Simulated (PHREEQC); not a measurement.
Predominance of Cu at 25 °C: total Cu 3e-06 mol/kgw, in an inert sodium salt; pH is set by adding NaOH or an inert acid, and the ionic strength runs from 0.0010 to 0.53 mol/kgw over the map. No CO2 enters from the air. The second axis is log10 of total C(4) in mol/kgw; Cu is present as Cu(2), under 0.21 atm of O2. The run lets Tenorite, Malachite precipitate or redissolve, and no other solid.  Each point names the form that holds most of the Cu.

Computed with PHREEQC (ion-association model, wateq4f.dat).

```
log total C(4) | pH from 4 to 13 in steps of 0.56
    -1 | b  b  e  e  e  d  d  f  f  f  f  a  a  a  a  a  c
 -1.42 | b  b  b  e  e  d  d  d  f  f  a  a  a  a  a  a  c
 -1.83 | b  b  b  b  e  d  d  d  a  a  a  a  a  a  a  a  c
 -2.25 | b  b  b  b  b  d  d  a  a  a  a  a  a  a  a  a  c
 -2.67 | b  b  b  b  b  d  a  a  a  a  a  a  a  a  a  a  c
 -3.08 | b  b  b  b  b  b  a  a  a  a  a  a  a  a  a  a  c
  -3.5 | b  b  b  b  b  b  a  a  a  a  a  a  a  a  a  a  c
 -3.92 | b  b  b  b  b  b  a  a  a  a  a  a  a  a  a  a  c
 -4.33 | b  b  b  b  b  b  a  a  a  a  a  a  a  a  a  a  c
 -4.75 | b  b  b  b  b  b  a  a  a  a  a  a  a  a  a  a  c
 -5.17 | b  b  b  b  b  b  a  a  a  a  a  a  a  a  a  a  c
 -5.58 | b  b  b  b  b  b  a  a  a  a  a  a  a  a  a  a  c
    -6 | b  b  b  b  b  b  a  a  a  a  a  a  a  a  a  a  c
```

Key: a = Tenorite (solid), b = Cu+2, c = Cu(OH)4-2, d = CuCO3 (aq), e = CuHCO3+, f = Cu(CO3)2-2.

Phases and species missing from the database can't appear, and slow reactions may keep a real system off this map.
